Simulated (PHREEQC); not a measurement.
Model water analysis in mg/L, 25 °C, pH 3.38, pe 8.4:

```
constituent               mg/L
-----------------------  -----
Na                        2770
K                         96.2
Ca                       0.784
Mg                         135
Cl                         744
S(6) as SO4               5690
O(0) (dissolved oxygen)   8.32
N(5) as NO3              0.962
Ba                           2
```

Valence states are taken as typed.

Model: ion-association model, phreeqc.dat, run in PHREEQC.

Q: Give the saturation index SI = log(IAP/K) of Gypsum (CaSO4:2H2O), Halite (NaCl), Sylvite (KCl), before anything precipitates. Which could form?

A: Gypsum -2.70; Halite -4.45; Sylvite -5.50. All of them are undersaturated. (pH 3.38.)
